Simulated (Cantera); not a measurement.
Charge: 1 mol CH4, a varied amount of CO2, 1.8 mol N2, equilibrated at 2373.15 K and 2900 Pa.

Equilibrium computed with Cantera from the NASA thermochemical tables; the gas is ideal and each condensed phase is pure. Candidate condensed phases: C, C6H6, C7H8, C8H18, H2O; 136 gas species. Equilibrium is a limit: real reactors are often held back by kinetics, nucleation or transport.

**Question.** What share of the C ends up in condensed phases as a function of n(CO2) (mol), at 0.098, 0.17, 0.28, 0.48, 0.8, 1.4, 2.3, 3.9?

**Answer.** 
```csv
n(CO2) (mol),C condensed (%),as
0.098,70.9,C(graphite)
0.17,60.4,C(graphite)
0.28,46.6,C(graphite)
0.48,26.8,C(graphite)
0.8,4.3,C(graphite)
1.4,0.0,-
2.3,0.0,-
3.9,0.0,-
```
